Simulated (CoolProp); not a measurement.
The fluid at 298.15 K and 6.07 MPa (liquid) is heated at constant pressure to 340.6 K. The same conditions are run with several fluids, on thermodynamics alone (safety and materials aside).

Model: reference Helmholtz-energy equation of state of each fluid (toluene: Lemmon 2006; R410A: Lemmon 2003; R1336mzz(Z): McLinden 2020; R1234ze(E): Thol 2016; n-perfluoropentane: Gao 2022), in CoolProp. Blends and air are pseudo-pure fits.

```
fluid               heat (kJ/kg)  final density (kg/m³)
------------------  ------------  ---------------------
toluene                      ___                    ___
R410A                       78.5                    ___
R1336mzz(Z)                 52.9                   1280
R1234ze(E)                   ___                   1050
n-perfluoropentane          45.4                   1500
```

Some entries are withheld; supply them.


- toluene, heat (kJ/kg): 74.9
- toluene, final density (kg/m³): 828
- R410A, final density (kg/m³): 830
- R1234ze(E), heat (kJ/kg): 59.6
